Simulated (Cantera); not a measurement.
Input: 1 mol C2F6, 0.23 mol HCl, at 823.15 K and 750 Torr.

These are equilibrium values from Cantera (NASA tables, ideal gas, pure condensed phases), not measurements of a reactor. Candidate condensed phases: C, C6H6, C7H8, C8H18; 118 gas species. The feed counts by its element totals alone. Condensed phases not in the tables: fluorocarbon polymer. Gases not in the tables: C2F6 and larger saturated fluorocarbons. Kinetics and transport are ignored.

Base state: CF4 0.843, HCl 0.0997, HF 0.0328, CClF3 0.0163, Cl2 0.00768, CCl2F2 0.000530, CCl3F 2.00e-5 (mole fractions); condensed: C(graphite).

Problem. What changes in the equilibrium state with this change: HCl from 0.23 to 2.3 mol?

Solution. 
| species | before | after |
|---|---|---|
| HCl | 0.0997 | 0.523 |
| CF4 | 0.843 | 0.358 |
| HF | 0.0328 | 0.0737 |
| Cl2 | 0.00768 | 0.0273 |
| CClF3 | 0.0163 | 0.0161 |
| CCl4 | 4.15e-6 | 5.24e-5 |
| CCl3F | 2.00e-5 | 0.000108 |
| CCl2F2 | 0.000530 | 0.00123 |
| C(graphite), mol | 0.507 | 0.553 |

Problem. What changes in the equilibrium state with this change: HCl from 0.23 to 0.027 mol?

Solution. 
```csv
species,before,after
CF4,0.843,0.975
HCl,0.0997,0.00905
HF,0.0328,0.00862
CClF3,0.0163,0.00650
CCl3F,2.00e-5,9.53e-7
Cl2,0.00768,0.000985
CCl2F2,0.000530,7.31e-5
"C(graphite), mol",0.507,0.501
```

Problem. What changes in the equilibrium state with this change: temperature from 823.15 K to 2798.15 K?

Solution. 
```tsv
species	before	after
CF2	<1e-9	0.430
F	<1e-9	0.187
CF4	0.843	0.186
CF3	<1e-9	0.0346
Cl	1.38e-6	0.0747
HCl	0.0997	0.000183
CClF3	0.0163	0.000351
HF	0.0328	0.0758
CF	<1e-9	0.00965
ClF	<1e-9	0.000511
C2F2	<1e-9	9.13e-5
C(graphite), mol	0.507	0
```
The tables' values for C2F4 are old estimates; treat these amounts as uncertain.
